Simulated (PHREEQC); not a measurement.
A made-up water analysis in mmol/kgw, 60 °C, pH 7.65: Na 78.8; K 4.44; Ca 0.117; Mg 2.54; Cl 59.7; S(6) 16.2; Alkalinity (meq/kgw) 0.0507; Ba 0.02.

Valence states are taken as typed.

Computed with PHREEQC (Pitzer model, pitzer.dat).

| Quantity | Value |
|---|---|
| ionic strength | 0.109 mol/kgw |
| specific conductance | 17500 µS/cm |
| density | 0.987 g/cm³ |
| osmotic coefficient | 0.893 |
| charge-balance error | -2.0 % |

```
species  molality  activity   log γ
-------  --------  --------  ------
Na+        0.0788    0.0597  -0.121
Cl-        0.0597    0.0449  -0.124
SO4-2      0.0162   0.00465  -0.542
K+        0.00444   0.00332  -0.126
Mg+2      0.00254  0.000699  -0.560
Ca+2     0.000117   2.77e-5  -0.626
HCO3-     4.31e-5   3.47e-5  -0.094
Ba+2      2.00e-5   5.68e-6  -0.547
OH-       5.82e-6   4.30e-6  -0.131
CO2       1.46e-6   1.48e-6   0.007
MgOH+     9.30e-7   7.45e-7  -0.097
CO3-2     3.60e-7   1.09e-7  -0.521
MgCO3     1.09e-7   1.09e-7   0.000
HSO4-     3.68e-8   2.77e-8  -0.124
H+        2.99e-8   2.24e-8  -0.126
```

No solid was allowed to form. The solution is supersaturated, for example in Barite, so a real one may precipitate; this is no full list. Complexes and solids missing from the database can't appear. Constants without temperature data keep their 25 °C values here.
